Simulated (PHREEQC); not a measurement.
PHREEQC input (Pitzer model, pitzer.dat):

```
SOLUTION 1
  temp 68
  units mol/kgw
  pH 7 charge
  S(6) 2.2
  Mg 2.2
END
```

Output (species under 1e-10 mol/kgw left out):

```
Initial solution 1.

-----------------------------Solution composition------------------------------

	Elements           Molality       Moles

	Mg                2.200e+00   2.200e+00
	S(6)              2.200e+00   2.200e+00

----------------------------Description of solution----------------------------

                                       pH  =   5.729      Charge balance
                                       pe  =   4.000
    Specific Conductance (µS/cm,  68°C)  = 64115
                        Density (g/cm³)  =   1.21044
                               Volume (L)  =   1.04492
                        Activity of water  =   0.953
                 Ionic strength (mol/kgw)  =   8.800e+00
                       Mass of water (kg)  =   1.000e+00
                 Total alkalinity (eq/kg)  =   1.777e-14
                       Temperature (°C)  =  68.00
                  Electrical balance (eq)  =  -6.689e-09
 Percent error, 100*(Cat-|An|)/(Cat+|An|)  =  -0.00
                               Iterations  =  14
                         Gamma iterations  =   5
                      Osmotic coefficient  =   0.60429
                         Density of water  =   0.97889
                                  Total H  = 1.110125e+02
                                  Total O  = 6.430623e+01

----------------------------Distribution of species----------------------------

                                                    MacInnes  MacInnes
                                MacInnes       Log       Log       Log    mole V
   Species          Molality    Activity  Molality  Activity     Gamma  cm³/mol

   H+              2.393e-06   1.865e-06    -5.621    -5.729    -0.108      0.00
   OH-             8.120e-07   7.479e-08    -6.090    -7.126    -1.036      9.60
   H2O             5.551e+01   9.532e-01     1.744    -0.021     0.000     18.40
Mg            2.200e+00
   Mg+2            2.200e+00   2.356e-01     0.342    -0.628    -0.970    -18.15
   MgOH+           1.523e-05   4.968e-06    -4.817    -5.304    -0.486     (0)
S(6)          2.200e+00
   SO4-2           2.200e+00   2.105e-02     0.342    -1.677    -2.019     28.77
   HSO4-           1.365e-05   1.337e-05    -4.865    -4.874    -0.009     44.10

------------------------------Saturation indices-------------------------------

  Phase               SI** log IAP   log K(341 K,   1 atm)

  Brucite          -4.45    -14.88  -10.43  Mg(OH)2
  Epsomite         -0.84     -2.45   -1.61  MgSO4:7H2O
  H2O(g)           -0.57     -0.02    0.55  H2O
  Hexahydrite      -0.74     -2.43   -1.69  MgSO4:6H2O
  Kieserite        -1.13     -2.33   -1.20  MgSO4:H2O
  Leonhardite      -1.50     -2.39   -0.89  MgSO4:4H2O
  Pentahydrite     -1.12     -2.41   -1.28  MgSO4:5H2O

**For a gas, SI = log10(fugacity). Fugacity = pressure * phi / 1 atm.
  For ideal gases, phi = 1.
```

This is a speciation only: nothing precipitates in the calculation. Species that the database lacks are ignored. Away from 25 °C the constants follow the database's enthalpies or fits; those with neither stay at their 25 °C values. Rows of some solids may be left out of the saturation table. The pe isn't typed and stays at its default of 4, so the indices of metals, sulfur and redox gases mean little. Solids whose constants lack an enthalpy keep their 25 °C log K in the table.
